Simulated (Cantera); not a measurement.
Cantera run, input and output.

```python
import numpy as np
import cantera as ct

gas = ct.Solution("gri30.yaml")


def delay(T, t_max=10):
    gas.TPX = T, 1000000, {'C2H4': 1, 'O2': 2.31, 'N2': 8.68}
    reactor = ct.IdealGasConstPressureReactor(gas, clone=False)
    net = ct.ReactorNet([reactor])
    net.rtol, net.atol = 1e-8, 1e-16
    while net.time < t_max:
        t_old, T_old = net.time, reactor.T
        net.step()
        if reactor.T > T + 400:  # ignition: a rise of 400 K
            return t_old + (T + 400 - T_old) / (reactor.T - T_old) * (net.time - t_old)
    return np.nan


taus = []
for T in [1250, 1325, 1400, 1475, 1550]:
    taus.append(delay(T))
    print(f"T0 = {T:6g} K   tau = {taus[-1]:.4e} s")

# d ln(tau) / d ln(k), from doubling and halving each rate constant
T, sens = 1400, []
for i in range(gas.n_reactions):
    gas.set_multiplier(2.0, i)
    up = delay(T)
    gas.set_multiplier(0.5, i)
    down = delay(T)
    gas.set_multiplier(1.0, i)
    sens.append((np.log(up / down) / np.log(4.0), gas.reaction(i).equation))
sens.sort(key=lambda x: -abs(x[0]))
print(f"sensitivities at {T} K")
for s, eq in sens[:10]:
    print(f"{s:8.3f}  {eq}")
```

Result:

```
T0 =   1250 K   tau = 2.8193e-04 s
T0 =   1325 K   tau = 5.7100e-05 s
T0 =   1400 K   tau = 1.5313e-05 s
T0 =   1475 K   tau = 6.4823e-06 s
T0 =   1550 K   tau = 3.7500e-06 s
sensitivities at 1400 K
  -1.120  C2H3 + O2 <=> CH2CHO + O
  -0.947  H + O2 <=> O + OH
   0.939  C2H3 + O2 <=> CH2O + HCO
  -0.828  C2H4 + O <=> CH2CHO + H
   0.789  C2H4 + O <=> CH3 + HCO
   0.402  H + O2 + N2 <=> HO2 + N2
   0.377  C2H4 + H (+M) <=> C2H5 (+M)
  -0.281  HCO + M <=> CO + H + M
   0.273  HCO + O2 <=> CO + HO2
  -0.259  C2H4 + H <=> C2H3 + H2
```

Cantera simulation using GRI-Mech 3.0 (53 species, 325 reactions); the numbers are that mechanism's predictions, not measurements. GRI-Mech 3.0 was tuned for natural gas; its chemistry of ethylene as a main component is partial and can be far from experiment.
